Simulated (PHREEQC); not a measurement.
Part of a PHREEQC output (ion-association model, wateq4f.dat) (species under 1e-09 mol/kgw left out):

```
Initial solution 1.

-----------------------------Solution composition------------------------------

	Elements           Molality       Moles

	As(3)             3.300e-03   3.300e-03
	Cl                2.000e-04   2.000e-04
	Na                3.730e-02   3.730e-02
	S(-2)             1.700e-02   1.700e-02

----------------------------Description of solution----------------------------

                                       pH  =  12.074      Charge balance
                                       pe  =   4.000
                        Activity of water  =   0.999
                 Ionic strength (mol/kgw)  =   4.047e-02
                       Mass of water (kg)  =   1.000e+00
                 Total alkalinity (eq/kg)  =   3.710e-02
                       Temperature (°C)  =  25.00
                  Electrical balance (eq)  =  -3.305e-16
 Percent error, 100*(Cat-|An|)/(Cat+|An|)  =  -0.00
                               Iterations  =  10
                                  Total H  = 1.110465e+02
                                  Total O  = 5.552975e+01

----------------------------Distribution of species----------------------------

                                               Log       Log       Log    mole V
   Species          Molality    Activity  Molality  Activity     Gamma  cm³/mol

   OH-             1.438e-02   1.187e-02    -1.842    -1.926    -0.083     (0)
   H2O             5.551e+01   9.988e-01     1.744    -0.001     0.000     18.07
As(3)         3.300e-03
   H2AsO3-         2.913e-03   2.428e-03    -2.536    -2.615    -0.079     (0)
   AsS(OH)(HS)-    3.718e-04   3.113e-04    -3.430    -3.507    -0.077     (0)
   HAsO3-2         1.193e-05   5.750e-06    -4.923    -5.240    -0.317     (0)
   H3AsO3          2.862e-06   2.889e-06    -5.543    -5.539     0.004     (0)
   AsO3-3          7.033e-09   1.362e-09    -8.153    -8.866    -0.713     (0)
Cl            2.000e-04
   Cl-             2.000e-04   1.653e-04    -3.699    -3.782    -0.083     (0)
Na            3.730e-02
   Na+             3.730e-02   3.116e-02    -1.428    -1.506    -0.078     (0)
S(-2)         1.700e-02
   HS-             1.310e-02   1.081e-02    -1.883    -1.966    -0.083     (0)
   S-2             3.155e-03   1.551e-03    -2.501    -2.810    -0.308     (0)
   AsS(OH)(HS)-    3.718e-04   3.113e-04    -3.430    -3.507    -0.077     (0)
   H2S             7.891e-08   7.965e-08    -7.103    -7.099     0.004     (0)

------------------------------Saturation indices-------------------------------

  Phase               SI** log IAP   log K(298 K,   1 atm)

  Arsenolite       -9.70    -11.08   -1.38  As2O3
  As2S3(am)        -8.30    -53.20  -44.90  As2S3
  As_native       -41.23    -53.76  -12.53  As
  Claudetite       -9.74    -11.08   -1.34  As2O3
  H2(g)           -32.15    -35.30   -3.15  H2
  H2O(g)           -1.51     -0.00    1.51  H2O
  H2S(g)           -6.10     -7.10   -1.00  H2S
  Halite           -6.87     -5.29    1.58  NaCl
  O2(g)           -18.89    -21.78   -2.89  O2
  Orpiment         -6.90    -53.20  -46.30  As2S3
  Realgar         -15.71    -35.65  -19.94  AsS
  Sulfur           20.22      5.19  -15.03  S

**For a gas, SI = log10(fugacity). Fugacity = pressure * phi / 1 atm.
  For ideal gases, phi = 1.
```

What share of the As does its main species hold, and what mean charge does dissolved As carry?

H2AsO3- holds 88 % of the As; over all its species the charge per As is -1.00.

This is a speciation only: nothing precipitates in the calculation. Species that the database lacks are ignored. With this much S-2 the pH rests on the database's HS-/S-2 constant; if that pK is higher, the solution is more alkaline. The database's pK near 12.9 for HS-/S-2 is now thought far too low, so its S-2 is overstated. The polysulfide entries of wateq4f.dat were taken out for this run. Rows of some solids may be left out of the saturation table. The pe isn't typed and stays at its default of 4, so the indices of metals, sulfur and redox gases mean little.
